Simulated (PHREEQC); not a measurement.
Part of a PHREEQC output (ion-association model, phreeqc.dat) (species under 1e-09 mol/kgw left out):

```
Initial solution 1.

-----------------------------Solution composition------------------------------

	Elements           Molality       Moles

	Cl                1.700e-02   1.700e-02
	K                 2.480e-02   2.480e-02
	Na                1.700e-02   1.700e-02
	P                 2.140e-02   2.140e-02

----------------------------Description of solution----------------------------

                                       pH  =   6.225      Charge balance
                                       pe  =   4.000
    Specific Conductance (µS/cm,  25°C)  = 4230
                        Density (g/cm³)  =   0.99992
                               Volume (L)  =   1.00411
                        Activity of water  =   0.999
                 Ionic strength (mol/kgw)  =   4.495e-02
                       Mass of water (kg)  =   1.000e+00
                 Total alkalinity (eq/kg)  =   3.400e-03
                       Temperature (°C)  =  25.00
                  Electrical balance (eq)  =  -1.242e-14
 Percent error, 100*(Cat-|An|)/(Cat+|An|)  =  -0.00
                               Iterations  =   7
                                  Total H  = 1.110518e+02
                                  Total O  = 5.559182e+01

----------------------------Distribution of species----------------------------

                                               Log       Log       Log    mole V
   Species          Molality    Activity  Molality  Activity     Gamma  cm³/mol

   H+              6.942e-07   5.957e-07    -6.158    -6.225    -0.066      0.00
   OH-             2.073e-08   1.697e-08    -7.683    -7.770    -0.087     -3.89
   H2O             5.551e+01   9.986e-01     1.744    -0.001     0.000     18.07
Cl            1.700e-02
   Cl-             1.700e-02   1.396e-02    -1.770    -1.855    -0.086     18.24
K             2.480e-02
   K+              2.473e-02   2.027e-02    -1.607    -1.693    -0.086      9.16
   KHPO4-          7.414e-05   6.187e-05    -4.130    -4.209    -0.079     38.33
Na            1.700e-02
   Na+             1.695e-02   1.408e-02    -1.771    -1.851    -0.081     -1.23
   NaHPO4-         5.149e-05   4.297e-05    -4.288    -4.367    -0.079     36.74
P             2.140e-02
   H2PO4-          1.800e-02   1.502e-02    -1.745    -1.823    -0.079     33.43
   HPO4-2          3.276e-03   1.565e-03    -2.485    -2.805    -0.321      7.39
   KHPO4-          7.414e-05   6.187e-05    -4.130    -4.209    -0.079     38.33
   NaHPO4-         5.149e-05   4.297e-05    -4.288    -4.367    -0.079     36.74
   H3PO4           1.304e-06   1.317e-06    -5.885    -5.880     0.004     47.41
   PO4-3           6.834e-09   1.184e-09    -8.165    -8.926    -0.761    -21.75

------------------------------Saturation indices-------------------------------

  Phase               SI** log IAP   log K(298 K,   1 atm)

  H2(g)           -20.50    -23.60   -3.10  H2
  H2O(g)           -1.50     -0.00    1.50  H2O
  Halite           -5.28     -3.71    1.57  NaCl
  O2(g)           -42.29    -45.18   -2.89  O2
  Sylvite          -4.45     -3.55    0.90  KCl

**For a gas, SI = log10(fugacity). Fugacity = pressure * phi / 1 atm.
  For ideal gases, phi = 1.
```

### Question
What share of the P does its main species hold, and what mean charge does dissolved P carry?

### Answer
H2PO4- holds 84 % of the P; over all its species the charge per P is -1.15.

Precipitation was switched off in this run. Complexes and solids missing from the database can't appear. Rows of some solids may be left out of the saturation table. The pe isn't typed and stays at its default of 4, so the indices of metals, sulfur and redox gases mean little.
